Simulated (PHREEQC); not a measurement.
Part of a PHREEQC output (ion-association model, phreeqc.dat) (species under 1e-09 mol/kgw left out):

```
Initial solution 1.

-----------------------------Solution composition------------------------------

	Elements           Molality       Moles

	C(4)              1.379e-05   1.379e-05  Equilibrium with CO2(g)
	Cl                5.000e-04   5.000e-04
	Cu(2)             2.903e-01   2.903e-01
	N(5)              5.800e-01   5.800e-01

----------------------------Description of solution----------------------------

                                       pH  =   4.037      Charge balance
                                       pe  =   4.000
    Specific Conductance (µS/cm,  25°C)  = 40382
                        Density (g/cm³)  =   1.04058
                               Volume (L)  =   1.01331
                        Activity of water  =   0.985
                 Ionic strength (mol/kgw)  =   8.705e-01
                       Mass of water (kg)  =   1.000e+00
                 Total alkalinity (eq/kg)  =   9.780e-14
                       Total CO2 (mol/kg)  =   1.379e-05
                       Temperature (°C)  =  25.00
                  Electrical balance (eq)  =   1.870e-13
 Percent error, 100*(Cat-|An|)/(Cat+|An|)  =   0.00
                               Iterations  =  11
                                  Total H  = 1.110127e+02
                                  Total O  = 5.724637e+01

----------------------------Distribution of species----------------------------

                                               Log       Log       Log    mole V
   Species          Molality    Activity  Molality  Activity     Gamma  cm³/mol

   H+              1.230e-04   9.192e-05    -3.910    -4.037    -0.127      0.00
   H2O             5.551e+01   9.852e-01     1.744    -0.006     0.000     18.07
C(4)          1.379e-05
   CO2             1.109e-05   1.355e-05    -4.955    -4.868     0.087     34.43
   CuHCO3+         2.601e-06   2.005e-06    -5.585    -5.698    -0.113     (0)
   HCO3-           9.757e-08   6.458e-08    -7.011    -7.190    -0.179     27.54
   CuCO3           8.970e-09   1.096e-08    -8.047    -7.960     0.087     (0)
Cl            5.000e-04
   Cl-             4.281e-04   2.637e-04    -3.368    -3.579    -0.210     18.89
   CuCl+           7.192e-05   4.396e-05    -4.143    -4.357    -0.214      2.18
   CuCl2           5.094e-09   6.225e-09    -8.293    -8.206     0.087     31.02
Cu(2)         2.903e-01
   Cu+2            2.901e-01   6.194e-02    -0.538    -1.208    -0.670    -25.19
   CuCl+           7.192e-05   4.396e-05    -4.143    -4.357    -0.214      2.18
   Cu2(OH)2+2      5.460e-05   1.929e-05    -4.263    -4.715    -0.452     (0)
   CuOH+           1.086e-05   6.639e-06    -4.964    -5.178    -0.214     (0)
   CuHCO3+         2.601e-06   2.005e-06    -5.585    -5.698    -0.113     (0)
   Cu(OH)2         1.217e-07   1.487e-07    -6.915    -6.828     0.087     (0)
   CuCO3           8.970e-09   1.096e-08    -8.047    -7.960     0.087     (0)
   CuCl2           5.094e-09   6.225e-09    -8.293    -8.206     0.087     31.02
N(5)          5.800e-01
   NO3-            5.800e-01   3.277e-01    -0.237    -0.484    -0.248     30.42

------------------------------Saturation indices-------------------------------

  Phase               SI** log IAP   log K(298 K,   1 atm)

  CO2(g)           -3.40     -4.87   -1.47  CO2	 Pressure   0.0 atm, phi 1.000
  H2(g)           -16.12    -19.22   -3.10  H2
  H2O(g)           -1.51     -0.01    1.50  H2O
  O2(g)           -51.05    -53.95   -2.89  O2

**For a gas, SI = log10(fugacity). Fugacity = pressure * phi / 1 atm.
  For ideal gases, phi = 1.
```

**Question.** What share of the Cl does its main species hold, and what mean charge does dissolved Cl carry?

**Answer.** Cl- holds 86 % of the Cl; over all its species the charge per Cl is -0.71.

This is a speciation only: nothing precipitates in the calculation. Ionic strength above about 0.7 mol/kgw puts this run outside the model's range. Species that the database lacks are ignored. Rows of some solids may be left out of the saturation table. The pe isn't typed and stays at its default of 4, so the indices of metals, sulfur and redox gases mean little.
